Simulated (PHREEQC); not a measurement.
## Cooling-tower water: an equilibrium model

Synthetic water in mmol/kgw, 45 °C, pH 6.93, pe -1.1:

```tsv
constituent	mmol/kgw
Na	3.25
K	0.0506
Ca	7.79
Mg	12.9
Cl	10.1
S(6)	10.6
Alkalinity (meq/kgw)	14.5
Fe(2)	0.0162
Mn(2)	0.622
Ba	0.011
```

Valence states are taken as typed.

All values are PHREEQC results (ion-association model, phreeqc.dat), not measurements.

This is a speciation only: nothing precipitates in the calculation.

### Question
Predict the ionic strength.

### Answer
ionic strength 0.0545 mol/kgw.

### Question
In which forms is Ca present?

### Answer
Ca+2 76 %, CaSO4 17 %, CaHCO3+ 6.8 %, CaCO3 0.5 % of the Ca.

Examples of supersaturated solids here: Rhodochrosite, Barite. Others may be too. At this temperature some constants are extrapolated from 25 °C, and those without enthalpy data are left unchanged.
